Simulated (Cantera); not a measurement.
Reactions in the system C-O-Ti

Source: NASA polynomial tables (part measured, part estimated), evaluated in Cantera. Values are per mole of reaction as written; species without (g) are pure solids or liquids, kept so even where they would boil at 1 bar. TiC, TiO: taken at fixed stoichiometry.

5 TiO + CO2(g) ⇌ TiC + Ti4O7

```
T (K)  ΔH° (kJ)  ΔS° (J/K)  ΔG° (kJ)  log10 K
-----  --------  ---------  --------  -------
300      -481.8     -164.7    -432.4    75.29
1650     -511.3     -178.3    -217.0     6.87
1725     -514.9     -180.5    -203.5     6.16
1800     -519.0     -182.8    -189.9     5.51
1875     -523.4     -185.2    -176.1     4.91
1950     -528.2     -187.7    -162.1     4.34
```

2 TiO + C ⇌ CO2(g) + 2 Ti

```tsv
T (K)	ΔH° (kJ)	ΔS° (J/K)	ΔG° (kJ)	log10 K	condensed phases
300	691.8	199.9	631.9	-110.02	TiO(s), C(graphite), Ti(α)
1650	661.5	170.5	380.2	-12.03	TiO(s), C(graphite), Ti(β)
1725	658.7	168.9	367.4	-11.13	TiO(s), C(graphite), Ti(β)
1800	656.0	167.3	354.8	-10.30	TiO(s), C(graphite), Ti(β)
1875	653.3	165.8	342.3	-9.54	TiO(s), C(graphite), Ti(β)
1950	679.8	179.5	329.9	-8.84	TiO(s), C(graphite), Ti(l)
```

C + TiO ⇌ O(g) + TiC

```csv
T (K),ΔH° (kJ),ΔS° (J/K),ΔG° (kJ),log10 K
300,607.8,144.8,564.3,-98.25
1650,594.2,136.2,369.6,-11.70
1725,592.8,135.3,359.4,-10.88
1800,591.3,134.5,349.3,-10.13
1875,589.8,133.7,339.2,-9.45
1950,588.2,132.8,329.2,-8.82
```

Ti3O5 + 2 Ti ⇌ 5 TiO(g)

| T (K) | ΔH° (kJ) | ΔS° (J/K) | ΔG° (kJ) | log10 K | condensed phases |
|---|---|---|---|---|---|
| 300 | 2731.1 | 976.3 | 2438.2 | -424.52 | Ti3O5(s), Ti(α) |
| 1650 | 2596.4 | 810.5 | 1259.0 | -39.86 | Ti3O5(s), Ti(β) |
| 1725 | 2587.1 | 805.0 | 1198.5 | -36.29 | Ti3O5(s), Ti(β) |
| 1800 | 2577.4 | 799.5 | 1138.3 | -33.03 | Ti3O5(s), Ti(β) |
| 1875 | 2567.3 | 794.0 | 1078.5 | -30.05 | Ti3O5(s), Ti(β) |
| 1950 | 2527.4 | 773.4 | 1019.3 | -27.30 | Ti3O5(s), Ti(l) |
